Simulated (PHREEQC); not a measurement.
PHREEQC input (ion-association model, phreeqc.dat):

```
SOLUTION 1
  temp 60
  units mol/kgw
  pH 7 charge
  S(6) 0.28
  Br 0.00082
  Li 0.00082
END
```

Output (species under 1e-12 mol/kgw left out):

```
Initial solution 1.

-----------------------------Solution composition------------------------------

	Elements           Molality       Moles

	Br                8.200e-04   8.200e-04
	Li                8.200e-04   8.200e-04
	S(6)              2.800e-01   2.800e-01

----------------------------Description of solution----------------------------

                                       pH  =   0.643      Charge balance
                                       pe  =   4.000
    Specific Conductance (µS/cm,  60°C)  = 167773
                        Density (g/cm³)  =   0.99905
                               Volume (L)  =   1.02851
                        Activity of water  =   0.990
                 Ionic strength (mol/kgw)  =   3.128e-01
                       Mass of water (kg)  =   1.000e+00
                 Total alkalinity (eq/kg)  =  -5.600e-01
                       Temperature (°C)  =  60.00
                  Electrical balance (eq)  =  -1.929e-11
 Percent error, 100*(Cat-|An|)/(Cat+|An|)  =  -0.00
                               Iterations  =  10
                                  Total H  = 1.115724e+02
                                  Total O  = 5.662622e+01

----------------------------Distribution of species----------------------------

                                               Log       Log       Log    mole V
   Species          Molality    Activity  Molality  Activity     Gamma  cm³/mol

   H+              2.960e-01   2.278e-01    -0.529    -0.643    -0.114      0.00
   H2O             5.551e+01   9.902e-01     1.744    -0.004     0.000     18.32
Br            8.200e-04
   Br-             8.200e-04   5.227e-04    -3.086    -3.282    -0.196     25.70
Li            8.200e-04
   Li+             8.068e-04   5.793e-04    -3.093    -3.237    -0.144     -1.54
   LiSO4-          1.320e-05   9.178e-06    -4.879    -5.037    -0.158     (0)
S(6)          2.800e-01
   HSO4-           2.640e-01   1.893e-01    -0.578    -0.723    -0.145     42.02
   SO4-2           1.597e-02   3.630e-03    -1.797    -2.440    -0.644     18.77
   LiSO4-          1.320e-05   9.178e-06    -4.879    -5.037    -0.158     (0)

------------------------------Saturation indices-------------------------------

  Phase               SI** log IAP   log K(333 K,   1 atm)

  H2(g)            -9.43    -12.57   -3.14  H2
  H2O(g)           -0.71     -0.00    0.71  H2O
  O2(g)           -54.07    -57.14   -3.06  O2

**For a gas, SI = log10(fugacity). Fugacity = pressure * phi / 1 atm.
  For ideal gases, phi = 1.
```

No solid was allowed to form. At this temperature some constants are extrapolated from 25 °C, and those without enthalpy data are left unchanged. Rows of some solids may be left out of the saturation table. The pe isn't typed and stays at its default of 4, so the indices of metals, sulfur and redox gases mean little. Solids whose constants lack an enthalpy keep their 25 °C log K in the table.
